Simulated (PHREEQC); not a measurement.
0.32 g of hydrous ferric oxide (600 m²/g; 0.2 weak and 0.005 strong sites per Fe, Dzombak-Morel constants, diffuse double layer) in 1 kg of water with 0.005 mol/kgw of an inert sodium salt and 7.1e-05 mol/kgw Na2SO4, 9.3e-07 mol/kgw CdCl2 and 0.00082 mol/kgw SrCl2, at 25 °C; the pH is set by adding NaOH or the inert anion's acid. Oxygen alone is held at its pressure in air (log pO2 = -0.68). The system is closed to CO2. Nothing may precipitate in this run.

The series has 13 steps of pH, from 4 to 10.

The numbers come from PHREEQC with the ion-association model, wateq4f.dat.

Near which pH is half of the S sorbed, and on which side is more sorbed?

Near pH 6.5, with more sorbed at lower pH.

Near which pH is half of the Cd sorbed, and on which side is more sorbed?

Near pH 6.2, with more sorbed at higher pH.

Complexes and solids missing from the database can't appear.
